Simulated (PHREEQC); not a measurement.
PHREEQC input (ion-association model, wateq4f.dat):

```
SOLUTION 1
  temp 20
  units mol/kgw
  pH 7 charge
  F 0.1052
  N(-3) 0.052
  Cl 0.056
END
```

Output:

```
Initial solution 1.

-----------------------------Solution composition------------------------------

	Elements           Molality       Moles

	Cl                5.600e-02   5.600e-02
	F                 1.052e-01   1.052e-01
	N(-3)             5.200e-02   5.200e-02

----------------------------Description of solution----------------------------

                                       pH  =   2.000      Charge balance
                                       pe  =   4.000
                        Activity of water  =   0.996
                 Ionic strength (mol/kgw)  =   6.382e-02
                       Mass of water (kg)  =   1.000e+00
                 Total alkalinity (eq/kg)  =  -1.092e-01
                       Temperature (°C)  =  20.00
                  Electrical balance (eq)  =   1.903e-11
 Percent error, 100*(Cat-|An|)/(Cat+|An|)  =   0.00
                               Iterations  =   8
                                  Total H  = 1.113296e+02
                                  Total O  = 5.550622e+01

----------------------------Distribution of species----------------------------

                                               Log       Log       Log    mole V
   Species          Molality    Activity  Molality  Activity     Gamma  cm³/mol

   H+              1.182e-02   9.990e-03    -1.927    -2.000    -0.073      0.00
   OH-             8.507e-13   6.772e-13   -12.070   -12.169    -0.099     (0)
   H2O             5.551e+01   9.964e-01     1.744    -0.002     0.000     18.05
Cl            5.600e-02
   Cl-             5.600e-02   4.468e-02    -1.252    -1.350    -0.098     (0)
F             1.052e-01
   HF              6.723e-02   6.823e-02    -1.172    -1.166     0.006     (0)
   H2F2            1.429e-02   1.450e-02    -1.845    -1.839     0.006     (0)
   F-              6.254e-03   4.978e-03    -2.204    -2.303    -0.099     (0)
   HF2-            1.570e-03   1.250e-03    -2.804    -2.903    -0.099     (0)
H(0)          1.465e-15
   H2              7.323e-16   7.432e-16   -15.135   -15.129     0.006     (0)
N(-3)         5.200e-02
   NH4+            5.200e-02   4.204e-02    -1.284    -1.376    -0.092     (0)
   NH3             1.674e-09   1.674e-09    -8.776    -8.776     0.000     (0)
O(0)          0.000e+00
   O2              0.000e+00   0.000e+00   -63.773   -63.766     0.006     (0)

------------------------------Saturation indices-------------------------------

  Phase               SI** log IAP   log K(293 K,   1 atm)

  H2(g)           -12.00    -15.13   -3.13  H2
  H2O(g)           -1.64     -0.00    1.64  H2O
  NH3(g)          -10.65     -8.78    1.87  NH3
  O2(g)           -60.91    -63.77   -2.85  O2

**For a gas, SI = log10(fugacity). Fugacity = pressure * phi / 1 atm.
  For ideal gases, phi = 1.
```

No solid was allowed to form. Species that the database lacks are ignored. wateq4f.dat counts part of the HF as a dimer, H2F2, which phreeqc.dat doesn't know; its constant is uncertain. Rows of some solids may be left out of the saturation table. The pe isn't typed and stays at its default of 4, so the indices of metals, sulfur and redox gases mean little.
